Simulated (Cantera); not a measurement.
Input (Python, Cantera):

```python
import numpy as np
import cantera as ct

gas = ct.Solution("gri30.yaml")
gas.TPX = 775, 1000000, {'C2H6': 1, 'O2': 5.47, 'N2': 20.6}
inlet = ct.Reservoir(gas, clone=True)
gas.equilibrate("HP")  # start burning
reactor = ct.IdealGasConstPressureReactor(gas, energy="on", clone=False)
exhaust = ct.Reservoir(gas, clone=True)
tau = [0.049, 0.021, 0.0092, 0.004, 0.0017, 0.00076, 0.00033, 0.00014, 6.3e-05][0]
for a, b in ((inlet, reactor), (reactor, exhaust)):
    ct.MassFlowController(a, b, mdot=lambda t: reactor.mass / tau)
net = ct.ReactorNet([reactor])
show = ['C2H6', 'O2', 'NO', 'N2O', 'H2', 'HO2', 'HCN']

rows = []
print(f"{'tau/s':>10s}{'T/K':>9s}" + "".join(f"{s:>11s}" for s in show))
for tau in [0.049, 0.021, 0.0092, 0.004, 0.0017, 0.00076, 0.00033, 0.00014, 6.3e-05]:
    net.initial_time = 0.0
    net.advance(30 * tau)
    before = gas.X
    net.advance(40 * tau)
    drift = np.max(np.abs(gas.X - before) / (gas.X + 1e-9))
    rows.append([gas.T, *gas[show].X, drift])
    print(f"{tau:10.3e}{gas.T:9.1f}" + "".join(f"{x:11.3e}" for x in gas[show].X))
```

Output:

```
     tau/s      T/K       C2H6         O2         NO        N2O         H2        HO2        HCN
 4.900e-02   2138.7  1.199e-07  7.049e-02  1.270e-03  1.095e-06  1.058e-04  3.988e-06  4.059e-08
 2.100e-02   2139.3  2.733e-07  7.081e-02  6.735e-04  1.139e-06  1.143e-04  4.131e-06  4.794e-08
 9.200e-03   2138.4  6.017e-07  7.100e-02  3.595e-04  1.235e-06  1.315e-04  4.397e-06  5.363e-08
 4.000e-03   2135.5  1.299e-06  7.116e-02  2.025e-04  1.431e-06  1.669e-04  4.962e-06  5.969e-08
 1.700e-03   2129.4  2.750e-06  7.137e-02  1.255e-04  1.781e-06  2.380e-04  6.195e-06  6.857e-08
 7.600e-04   2119.4  5.360e-06  7.169e-02  8.796e-05  2.216e-06  3.572e-04  8.490e-06  8.103e-08
 3.300e-04   2102.4  1.044e-05  7.230e-02  6.329e-05  2.609e-06  5.599e-04  1.290e-05  9.929e-08
 1.400e-04   2074.5  2.072e-05  7.346e-02  4.400e-05  2.733e-06  8.831e-04  2.113e-05  1.274e-07
 6.300e-05   2034.1  4.070e-05  7.550e-02  2.938e-05  2.541e-06  1.317e-03  3.493e-05  1.724e-07
```

Cantera simulation using GRI-Mech 3.0 (53 species, 325 reactions); the numbers are that mechanism's predictions, not measurements.
